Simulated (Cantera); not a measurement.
What does this Cantera script print?

```python
import numpy as np
import cantera as ct

gas = ct.Solution("gri30.yaml")
gas.TPX = 1725, 2000000, {'CH4': 1, 'O2': 1.54, 'N2': 14}
reactor = ct.IdealGasReactor(gas, energy="on", clone=False)
net = ct.ReactorNet([reactor])
net.rtol, net.atol = 1e-08, 1e-16
show = ['CH4', 'O2', 'HO2', 'H2O', 'CH2O', 'H2O2']
times = np.geomspace(8e-06, 0.3, 12)

steps = ct.SolutionArray(gas, extra=["t"])
rows = []
print(f"{'t/s':>10s}{'T/K':>9s}{'P/Pa':>11s}" + "".join(f"{s:>11s}" for s in show))
for t in times:
    while net.time < t:
        t_next = net.step()
        steps.append(gas.state, t=t_next)
    rows.append([np.interp(t, steps.t, y) for y in (steps.T, steps.P, *steps(*show).X.T)])
    print(f"{t:10.3e}{rows[-1][0]:9.1f}{rows[-1][1]:11.4g}" + "".join(f"{x:11.3e}" for x in rows[-1][2:]))
rate = np.gradient(steps.T, steps.t)
print("integrator steps:", len(steps.t))
if steps.T.max() > steps.T[0] + 200:
    print(f"time of steepest temperature rise: {steps.t[rate.argmax()]:.4e} s")
gas.TPX = 1725, 2000000, {'CH4': 1, 'O2': 1.54, 'N2': 14}
gas.equilibrate("UV")
print(f"equilibrium (UV): T = {gas.T:.1f} K  " + "  ".join(f"{s} {gas[s].X[0]:.3e}" for s in show))
```

Result:

```
       t/s      T/K       P/Pa        CH4         O2        HO2        H2O       CH2O       H2O2
 8.000e-06   1726.1  2.001e+06  5.966e-02  9.276e-02  1.371e-05  3.983e-04  2.107e-04  3.626e-07
 2.084e-05   1747.2  2.028e+06  5.499e-02  9.006e-02  4.933e-05  3.555e-03  1.137e-03  1.721e-06
 5.429e-05   2782.1  3.325e+06  3.785e-12  2.764e-04  4.468e-07  9.486e-02  9.480e-09  1.107e-07
 1.414e-04   2778.5  3.321e+06  3.991e-12  2.613e-04  4.240e-07  9.468e-02  9.603e-09  1.066e-07
 3.684e-04   2774.7  3.317e+06  4.204e-12  2.480e-04  4.041e-07  9.448e-02  9.734e-09  1.029e-07
 9.598e-04   2773.8  3.316e+06  4.250e-12  2.453e-04  4.001e-07  9.444e-02  9.761e-09  1.021e-07
 2.500e-03   2773.8  3.316e+06  4.250e-12  2.452e-04  4.001e-07  9.444e-02  9.762e-09  1.021e-07
 6.514e-03   2773.8  3.316e+06  4.250e-12  2.452e-04  4.001e-07  9.444e-02  9.762e-09  1.021e-07
 1.697e-02   2773.8  3.316e+06  4.250e-12  2.452e-04  4.001e-07  9.444e-02  9.762e-09  1.021e-07
 4.421e-02   2773.8  3.316e+06  4.250e-12  2.452e-04  4.001e-07  9.444e-02  9.762e-09  1.021e-07
 1.152e-01   2773.8  3.316e+06  4.250e-12  2.452e-04  4.001e-07  9.444e-02  9.762e-09  1.021e-07
 3.000e-01   2773.8  3.316e+06  4.250e-12  2.452e-04  4.001e-07  9.444e-02  9.762e-09  1.021e-07
integrator steps: 1785
time of steepest temperature rise: 3.5280e-05 s
equilibrium (UV): T = 2773.8 K  CH4 4.844e-12  O2 2.452e-04  HO2 4.001e-07  H2O 9.444e-02  CH2O 9.762e-09  H2O2 1.021e-07
```

Detailed kinetics in Cantera: GRI-Mech 3.0 (53 species, 325 reactions). The pressure lies above the range GRI-Mech 3.0 was tuned for (to about 10 atm).
